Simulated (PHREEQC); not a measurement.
Part of a PHREEQC output (ion-association model, phreeqc.dat) (species under 1e-09 mol/kgw left out):

```
Initial solution 1.

-----------------------------Solution composition------------------------------

	Elements           Molality       Moles

	Br                5.800e-03   5.800e-03
	C(4)              9.121e-03   9.121e-03  Equilibrium with CO2(g)
	F                 6.660e-03   6.660e-03
	K                 1.410e-02   1.410e-02
	N(-3)             5.800e-03   5.800e-03
	Na                1.520e-03   1.520e-03
	Si                7.600e-04   7.600e-04

----------------------------Description of solution----------------------------

                                       pH  =   7.703      Charge balance
                                       pe  =   4.000
    Specific Conductance (µS/cm,  25°C)  = 2474
                        Density (g/cm³)  =   0.99831
                               Volume (L)  =   1.00360
                        Activity of water  =   0.999
                 Ionic strength (mol/kgw)  =   2.130e-02
                       Mass of water (kg)  =   1.000e+00
                 Total alkalinity (eq/kg)  =   8.960e-03
                       Total CO2 (mol/kg)  =   9.121e-03
                       Temperature (°C)  =  25.00
                  Electrical balance (eq)  =   3.648e-18
 Percent error, 100*(Cat-|An|)/(Cat+|An|)  =   0.00
                               Iterations  =   5
                                  Total H  = 1.110473e+02
                                  Total O  = 5.553628e+01

----------------------------Distribution of species----------------------------

                                               Log       Log       Log    mole V
   Species          Molality    Activity  Molality  Activity     Gamma  cm³/mol

   OH-             5.911e-07   5.104e-07    -6.228    -6.292    -0.064     -3.98
   H+              2.233e-08   1.981e-08    -7.651    -7.703    -0.052      0.00
   H2O             5.551e+01   9.993e-01     1.744    -0.000     0.000     18.07
Br            5.800e-03
   Br-             5.800e-03   4.993e-03    -2.237    -2.302    -0.065     24.66
C(4)          9.121e-03
   HCO3-           8.745e-03   7.632e-03    -2.058    -2.117    -0.059     24.84
   CO2             3.386e-04   3.403e-04    -3.470    -3.468     0.002     34.43
   CO3-2           3.114e-05   1.806e-05    -4.507    -4.743    -0.237     -4.83
   NaHCO3          5.608e-06   5.636e-06    -5.251    -5.249     0.002      1.80
   NaCO3-          5.091e-07   4.417e-07    -6.293    -6.355    -0.062     -0.83
   (CO2)2          2.115e-09   2.125e-09    -8.675    -8.673     0.002     68.87
F             6.660e-03
   F-              6.655e-03   5.747e-03    -2.177    -2.241    -0.064     -1.21
   NaF             4.322e-06   4.343e-06    -5.364    -5.362     0.002      7.26
   HF              1.699e-07   1.708e-07    -6.770    -6.768     0.002     12.50
   HF2-            4.341e-09   3.766e-09    -8.362    -8.424    -0.062     22.17
K             1.410e-02
   K+              1.410e-02   1.218e-02    -1.851    -1.914    -0.063      9.11
N(-3)         5.800e-03
   NH4+            5.661e-03   4.858e-03    -2.247    -2.314    -0.066     18.06
   NH3             1.390e-04   1.397e-04    -3.857    -3.855     0.002     24.42
Na            1.520e-03
   Na+             1.510e-03   1.313e-03    -2.821    -2.882    -0.061     -1.32
   NaHCO3          5.608e-06   5.636e-06    -5.251    -5.249     0.002      1.80
   NaF             4.322e-06   4.343e-06    -5.364    -5.362     0.002      7.26
   NaCO3-          5.091e-07   4.417e-07    -6.293    -6.355    -0.062     -0.83
Si            7.600e-04
   H4SiO4          7.535e-04   7.572e-04    -3.123    -3.121     0.002     52.08
   H3SiO4-         6.506e-06   5.635e-06    -5.187    -5.249    -0.062     28.08

------------------------------Saturation indices-------------------------------

  Phase               SI** log IAP   log K(298 K,   1 atm)

  Chalcedony        0.43     -3.12   -3.55  SiO2
  CO2(g)           -2.00     -3.47   -1.47  CO2	 Pressure   0.0 atm, phi 1.000
  H2(g)           -23.45    -26.56   -3.10  H2
  H2O(g)           -1.50     -0.00    1.50  H2O
  NH3(g)           -5.65     -3.85    1.80  NH3
  O2(g)           -36.38    -39.27   -2.89  O2
  Quartz            0.86     -3.12   -3.98  SiO2
  SiO2(a)          -0.41     -3.12   -2.71  SiO2

**For a gas, SI = log10(fugacity). Fugacity = pressure * phi / 1 atm.
  For ideal gases, phi = 1.
```

### Question
What share of the C does its main species hold, and what mean charge does dissolved C carry?

### Answer
HCO3- holds 96 % of the C; over all its species the charge per C is -0.97.

Precipitation was switched off in this run. The solution is supersaturated, for example in Quartz (slow to form), Chalcedony (slow to form), so a real one may precipitate; this is no full list. Complexes and solids missing from the database can't appear. SiF6-2 is the database's only silicon fluoride. Rows of some solids may be left out of the saturation table. The pe isn't typed and stays at its default of 4, so the indices of metals, sulfur and redox gases mean little.
